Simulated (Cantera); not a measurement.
A closed system holds: 1 mol TiN, 9.2 mol H₂, held at 1677 °C and 1.00 bar.

Cantera equilibrium calculation (NASA polynomials, part measured and part estimated; ideal gas, pure solids and liquids). Candidate condensed phases: Ti, TiN; 10 gas species. TiN: taken at fixed stoichiometry. Kinetics and transport are ignored.

Base state: H₂ 0.999, H 0.00115 (mole fractions); condensed: TiN(s).

Q: What changes in the equilibrium state with this change: temperature from 1677 °C to 752 °C?

A: 
| species | before | after |
|---|---|---|
| H₂ | 0.999 | 1.00 |
| H | 0.00115 | 4.36e-9 |
| TiN(s), mol | 1.000 | 1.00 |

Q: What changes in the equilibrium state with this change: temperature from 1677 °C to 1175 °C?

A: 
```json
[
 {"species": "H₂", "before": "0.999", "after": "1.000"},
 {"species": "H", "before": "0.00115", "after": "9.24e-6"},
 {"species": "TiN(s), mol", "before": "1.000", "after": "1.00"}
]
```
